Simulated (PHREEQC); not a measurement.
Predominance of Mn at 25 °C: total Mn 2e-07 mol/kgw, in an inert sodium salt; pH is set by adding NaOH or an inert acid, and the ionic strength runs from 0.10 to 0.63 mol/kgw over the map. No CO2 enters from the air. The second axis is log10 of total C(4) in mol/kgw; Mn is present as Mn(2), closed to oxygen. The run lets Rhodochrosite, Pyrochroite precipitate or redissolve, and no other solid.  Each point names the form that holds most of the Mn.

Model: ion-association model, wateq4f.dat, run in PHREEQC.

Question: Which form predominates at each of these points? (1) pH 5.69, log total C(4) -2.5; (2) pH 9.06, log total C(4) -2.5; (3) pH 7.38, log total C(4) -3.5; (4) pH 13, log total C(4) -1.5.

Answer: (1) Mn+2; (2) MnCO3 (aq); (3) Mn+2; (4) Mn(OH)3-.

Phases and species missing from the database can't appear, and slow reactions may keep a real system off this map.
